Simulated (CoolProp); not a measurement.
A single-stage vapour-compression cycle with the fluid: evaporating at 236.15 K (dew point), condensing at 300.15 K (bubble point), superheat 5 K, subcooling 5 K, compressor efficiency 0.9, no pressure losses. The same conditions are run with several fluids, on thermodynamics alone (safety and materials aside).

Computed with CoolProp (reference Helmholtz-energy equation of state of each fluid (isobutane: Bücker 2006; R407C: Lemmon 2003; propylene: Lemmon 2013; ammonia: Gao 2020; R124: de Vries 1995; R1123: Akasaka 2020)). Blends and air are pseudo-pure fits.

```
fluid      cooling COP  pressure ratio  discharge temperature (K)  refrigerating effect (kJ/kg)  volumetric capacity (kJ/m³)
---------  -----------  --------------  -------------------------  ----------------------------  ---------------------------
isobutane          [?]            11.1                      311.9                           [?]                          256
R407C             2.24            12.6                      344.7                           161                          716
propylene         2.55            7.57                      332.1                           292                         1030
ammonia           2.54             [?]                      447.9                          1120                          817
R124               [?]            13.1                      314.0                           117                          252
R1123             2.30            7.30                        [?]                           125                          [?]
```

Problem. Some entries are withheld; supply them.

Solution. 
- isobutane, cooling COP: 2.61
- isobutane, refrigerating effect (kJ/kg): 261
- ammonia, pressure ratio: 12.7
- R124, cooling COP: 2.58
- R1123, discharge temperature (K): 329.1
- R1123, volumetric capacity (kJ/m³): 1690
